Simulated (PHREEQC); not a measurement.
PHREEQC input (ion-association model, phreeqc.dat):

```
SOLUTION 1
  temp 25
  units mol/kgw
  pH 7 charge
  N(5) 0.0168
  Ca 0.0084
END
```

Output (species under 1e-10 mol/kgw left out):

```
Initial solution 1.

-----------------------------Solution composition------------------------------

	Elements           Molality       Moles

	Ca                8.400e-03   8.400e-03
	N(5)              1.680e-02   1.680e-02

----------------------------Description of solution----------------------------

                                       pH  =   6.975      Charge balance
                                       pe  =   4.000
    Specific Conductance (µS/cm,  25°C)  = 1890
                        Density (g/cm³)  =   0.99807
                               Volume (L)  =   1.00331
                        Activity of water  =   1.000
                 Ionic strength (mol/kgw)  =   2.520e-02
                       Mass of water (kg)  =   1.000e+00
                 Total alkalinity (eq/kg)  =   2.610e-17
                       Temperature (°C)  =  25.00
                  Electrical balance (eq)  =  -9.243e-11
 Percent error, 100*(Cat-|An|)/(Cat+|An|)  =  -0.00
                               Iterations  =   3
                                  Total H  = 1.110124e+02
                                  Total O  = 5.555662e+01

----------------------------Distribution of species----------------------------

                                               Log       Log       Log    mole V
   Species          Molality    Activity  Molality  Activity     Gamma  cm³/mol

   H+              1.203e-07   1.060e-07    -6.920    -6.975    -0.055      0.00
   OH-             1.118e-07   9.546e-08    -6.952    -7.020    -0.068     -3.96
   H2O             5.551e+01   9.996e-01     1.744    -0.000     0.000     18.07
Ca            8.400e-03
   Ca+2            8.400e-03   4.694e-03    -2.076    -2.328    -0.253    -17.77
   CaOH+           8.554e-09   7.348e-09    -8.068    -8.134    -0.066     (0)
N(5)          1.680e-02
   NO3-            1.680e-02   1.430e-02    -1.775    -1.845    -0.070     29.61

------------------------------Saturation indices-------------------------------

  Phase               SI** log IAP   log K(298 K,   1 atm)

  H2(g)           -22.00    -25.10   -3.10  H2
  H2O(g)           -1.50     -0.00    1.50  H2O
  O2(g)           -39.29    -42.18   -2.89  O2

**For a gas, SI = log10(fugacity). Fugacity = pressure * phi / 1 atm.
  For ideal gases, phi = 1.
```

Precipitation was switched off in this run. Complexes and solids missing from the database can't appear. Rows of some solids may be left out of the saturation table. The pe isn't typed and stays at its default of 4, so the indices of metals, sulfur and redox gases mean little.
